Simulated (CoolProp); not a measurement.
Properties of CF3OCH3 (HFE-143m) at several states.

Computed with CoolProp (reference Helmholtz-energy equation of state, Akasaka 2012).

| T (°C) | p (MPa) | phase | density (kg/m³) | cv (kJ/(kg K)) | Joule-Thomson coefficient (K/MPa) | isothermal compressibility (1/MPa) | fugacity coefficient |
|---|---|---|---|---|---|---|---|
| -12.95 | 1.1 | liquid | 1210 | 0.9355 | -0.2436 | 0.002674 | 0.1394 |
| -27.75 | 0.429 | liquid | 1249 | 0.9200 | -0.2836 | 0.002188 | 0.1903 |
| 103.65 | 0.052 | gas | 1.669 | 0.9694 | 11.02 | 19.33 | 0.9947 |
| 38.35 | 0.0758 | gas | 2.974 | 0.8612 | 20.75 | 13.40 | 0.9846 |
| 137.15 | 0.932 | gas | 29.49 | 1.041 | 8.898 | 1.161 | 0.9308 |
| 106.35 | 0.0393 | gas | 1.251 | 0.9733 | 10.77 | 25.55 | 0.9961 |
